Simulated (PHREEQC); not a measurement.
Part of a PHREEQC output (ion-association model, wateq4f.dat) (species under 1e-09 mol/kgw left out):

```
Initial solution 1.

-----------------------------Solution composition------------------------------

	Elements           Molality       Moles

	Cl                2.900e-01   2.900e-01
	N(-3)             1.600e-01   1.600e-01
	Na                2.900e-01   2.900e-01
	Se(6)             6.000e-02   6.000e-02

----------------------------Description of solution----------------------------

                                       pH  =   8.496      Charge balance
                                       pe  =   4.000
                        Activity of water  =   0.986
                 Ionic strength (mol/kgw)  =   4.700e-01
                       Mass of water (kg)  =   1.000e+00
                 Total alkalinity (eq/kg)  =   4.000e-02
                       Temperature (°C)  =  39.00
                  Electrical balance (eq)  =  -6.523e-16
 Percent error, 100*(Cat-|An|)/(Cat+|An|)  =  -0.00
                               Iterations  =   8
                                  Total H  = 1.116125e+02
                                  Total O  = 5.574623e+01

----------------------------Distribution of species----------------------------

                                               Log       Log       Log    mole V
   Species          Molality    Activity  Molality  Activity     Gamma  cm³/mol

   OH-             1.315e-05   8.301e-06    -4.881    -5.081    -0.200     (0)
   H+              4.183e-09   3.188e-09    -8.379    -8.496    -0.118      0.00
   H2O             5.551e+01   9.864e-01     1.744    -0.006     0.000     18.15
Cl            2.900e-01
   Cl-             2.900e-01   1.860e-01    -0.538    -0.730    -0.193     (0)
N(-3)         1.600e-01
   NH4+            1.200e-01   8.714e-02    -0.921    -1.060    -0.139     (0)
   NH3             3.999e-02   3.999e-02    -1.398    -1.398     0.000     (0)
Na            2.900e-01
   Na+             2.900e-01   2.040e-01    -0.538    -0.690    -0.153     (0)
Se(6)         6.000e-02
   SeO4-2          6.000e-02   1.668e-02    -1.222    -1.778    -0.556     (0)
   HSeO4-          4.854e-09   3.524e-09    -8.314    -8.453    -0.139     (0)

------------------------------Saturation indices-------------------------------

  Phase               SI** log IAP   log K(312 K,   1 atm)

  H2(g)           -24.99    -28.20   -3.21  H2
  H2O(g)           -1.17     -0.01    1.16  H2O
  Halite           -3.03     -1.42    1.61  NaCl
  NH3(g)           -2.90     -1.40    1.50  NH3
  O2(g)           -28.70    -31.67   -2.98  O2

**For a gas, SI = log10(fugacity). Fugacity = pressure * phi / 1 atm.
  For ideal gases, phi = 1.
```

Question: What share of the N does its main species hold, and what mean charge does dissolved N carry?

Answer: NH4+ holds 75 % of the N; over all its species the charge per N is 0.75.

Precipitation was switched off in this run. Away from 25 °C the constants follow the database's enthalpies or fits; those with neither stay at their 25 °C values. Rows of some solids may be left out of the saturation table. The pe isn't typed and stays at its default of 4, so the indices of metals, sulfur and redox gases mean little. Solids whose constants lack an enthalpy keep their 25 °C log K in the table.
